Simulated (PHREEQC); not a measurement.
Part of a PHREEQC output (ion-association model, wateq4f.dat) (species under 1e-09 mol/kgw left out):

```
Initial solution 1.

-----------------------------Solution composition------------------------------

	Elements           Molality       Moles

	Ag                1.440e-04   1.440e-04
	B                 2.900e-04   2.900e-04
	F                 1.160e-03   1.160e-03
	Na                4.400e-05   4.400e-05
	S(6)              9.400e-05   9.400e-05

----------------------------Description of solution----------------------------

                                       pH  =   3.213      Charge balance
                                       pe  =   4.000
                        Activity of water  =   1.000
                 Ionic strength (mol/kgw)  =   9.089e-04
                       Mass of water (kg)  =   1.000e+00
                 Total alkalinity (eq/kg)  =  -1.160e-03
                       Temperature (°C)  =  20.00
                  Electrical balance (eq)  =  -1.985e-13
 Percent error, 100*(Cat-|An|)/(Cat+|An|)  =  -0.00
                               Iterations  =   7
                                  Total H  = 1.110144e+02
                                  Total O  = 5.550745e+01

----------------------------Distribution of species----------------------------

                                               Log       Log       Log    mole V
   Species          Molality    Activity  Molality  Activity     Gamma  cm³/mol

   H+              6.319e-04   6.119e-04    -3.199    -3.213    -0.014      0.00
   H2O             5.551e+01   1.000e+00     1.744    -0.000     0.000     18.05
Ag            1.440e-04
   Ag+             1.436e-04   1.388e-04    -3.843    -3.858    -0.015     (0)
   AgSO4-          2.098e-07   2.029e-07    -6.678    -6.693    -0.015     (0)
   AgF             2.097e-07   2.098e-07    -6.678    -6.678     0.000     (0)
B             2.900e-04
   H3BO3           2.842e-04   2.842e-04    -3.546    -3.546     0.000     (0)
   BF2(OH)2-       2.709e-06   2.618e-06    -5.567    -5.582    -0.015     (0)
   BF4-            1.850e-06   1.788e-06    -5.733    -5.748    -0.015     (0)
   BF3OH-          1.213e-06   1.172e-06    -5.916    -5.931    -0.015     (0)
   BF(OH)3-        6.750e-08   6.523e-08    -7.171    -7.186    -0.015     (0)
F             1.160e-03
   F-              6.290e-04   6.080e-04    -3.201    -3.216    -0.015     (0)
   HF              5.103e-04   5.104e-04    -3.292    -3.292     0.000     (0)
   BF2(OH)2-       2.709e-06   2.618e-06    -5.567    -5.582    -0.015     (0)
   BF4-            1.850e-06   1.788e-06    -5.733    -5.748    -0.015     (0)
   BF3OH-          1.213e-06   1.172e-06    -5.916    -5.931    -0.015     (0)
   HF2-            1.181e-06   1.142e-06    -5.928    -5.942    -0.015     (0)
   H2F2            8.110e-07   8.112e-07    -6.091    -6.091     0.000     (0)
   AgF             2.097e-07   2.098e-07    -6.678    -6.678     0.000     (0)
   BF(OH)3-        6.750e-08   6.523e-08    -7.171    -7.186    -0.015     (0)
   NaF             1.487e-08   1.487e-08    -7.828    -7.828     0.000     (0)
Na            4.400e-05
   Na+             4.397e-05   4.251e-05    -4.357    -4.371    -0.015     (0)
   NaSO4-          1.669e-08   1.614e-08    -7.778    -7.792    -0.014     (0)
   NaF             1.487e-08   1.487e-08    -7.828    -7.828     0.000     (0)
S(6)          9.400e-05
   SO4-2           8.945e-05   7.824e-05    -4.048    -4.107    -0.058     (0)
   HSO4-           4.326e-06   4.183e-06    -5.364    -5.379    -0.015     (0)
   AgSO4-          2.098e-07   2.029e-07    -6.678    -6.693    -0.015     (0)
   NaSO4-          1.669e-08   1.614e-08    -7.778    -7.792    -0.014     (0)

------------------------------Saturation indices-------------------------------

  Phase               SI** log IAP   log K(293 K,   1 atm)

  Ag2O            -14.00     -1.29   12.71  Ag2O
  AgF:4H2O         -7.57     -7.07    0.50  AgF:4H2O
  AgMetal           5.97     -7.86  -13.83  Ag
  H2(g)           -14.43    -17.55   -3.13  H2
  H2O(g)           -1.64     -0.00    1.64  H2O
  Mirabilite      -11.50    -12.85   -1.35  Na2SO4:10H2O
  O2(g)           -56.06    -58.91   -2.85  O2
  Thenardite      -12.68    -12.85   -0.17  Na2SO4

**For a gas, SI = log10(fugacity). Fugacity = pressure * phi / 1 atm.
  For ideal gases, phi = 1.
```

Problem. What share of the F does its main species hold, and what mean charge does dissolved F carry?

Solution. F- holds 54 % of the F; over all its species the charge per F is -0.55.

No solid was allowed to form. Real BF4- forms and hydrolyses slowly; the run takes it at equilibrium. Rows of some solids may be left out of the saturation table. The pe isn't typed and stays at its default of 4, so the indices of metals, sulfur and redox gases mean little.
